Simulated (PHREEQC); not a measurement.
PHREEQC input (ion-association model, wateq4f.dat):

```
SOLUTION 1
  temp 25
  units mmol/kgw
  pH 7 charge
  C(4) 8.7
  K 17.4
END
```

Output:

```
Initial solution 1.

-----------------------------Solution composition------------------------------

	Elements           Molality       Moles

	C(4)              8.700e-03   8.700e-03
	K                 1.740e-02   1.740e-02

----------------------------Description of solution----------------------------

                                       pH  =  10.976      Charge balance
                                       pe  =   4.000
                        Activity of water  =   1.000
                 Ionic strength (mol/kgw)  =   2.499e-02
                       Mass of water (kg)  =   1.000e+00
                 Total alkalinity (eq/kg)  =   1.740e-02
                       Total CO2 (mol/kg)  =   8.700e-03
                       Temperature (°C)  =  25.00
                  Electrical balance (eq)  =  -1.740e-12
 Percent error, 100*(Cat-|An|)/(Cat+|An|)  =  -0.00
                               Iterations  =   8
                                  Total H  = 1.110146e+02
                                  Total O  = 5.553342e+01

----------------------------Distribution of species----------------------------

                                               Log       Log       Log    mole V
   Species          Molality    Activity  Molality  Activity     Gamma  cm³/mol

   OH-             1.108e-03   9.466e-04    -2.956    -3.024    -0.068     (0)
   H+              1.200e-11   1.057e-11   -10.921   -10.976    -0.055      0.00
   H2O             5.551e+01   9.995e-01     1.744    -0.000     0.000     18.07
C(4)          8.700e-03
   CO3-2           7.592e-03   4.251e-03    -2.120    -2.372    -0.252     (0)
   HCO3-           1.108e-03   9.581e-04    -2.956    -3.019    -0.063     (0)
   CO2             2.265e-08   2.278e-08    -7.645    -7.642     0.002     (0)
H(0)          1.573e-33
   H2              7.864e-34   7.910e-34   -33.104   -33.102     0.002     (0)
K             1.740e-02
   K+              1.740e-02   1.488e-02    -1.759    -1.827    -0.068     (0)
O(0)          1.324e-26
   O2              6.619e-27   6.657e-27   -26.179   -26.177     0.002     (0)

------------------------------Saturation indices-------------------------------

  Phase               SI** log IAP   log K(298 K,   1 atm)

  CO2(g)           -6.17     -7.64   -1.47  CO2
  H2(g)           -29.95    -33.10   -3.15  H2
  H2O(g)           -1.51     -0.00    1.51  H2O
  O2(g)           -23.28    -26.18   -2.89  O2

**For a gas, SI = log10(fugacity). Fugacity = pressure * phi / 1 atm.
  For ideal gases, phi = 1.
```

Precipitation was switched off in this run. Complexes and solids missing from the database can't appear. Rows of some solids may be left out of the saturation table. The pe isn't typed and stays at its default of 4, so the indices of metals, sulfur and redox gases mean little.
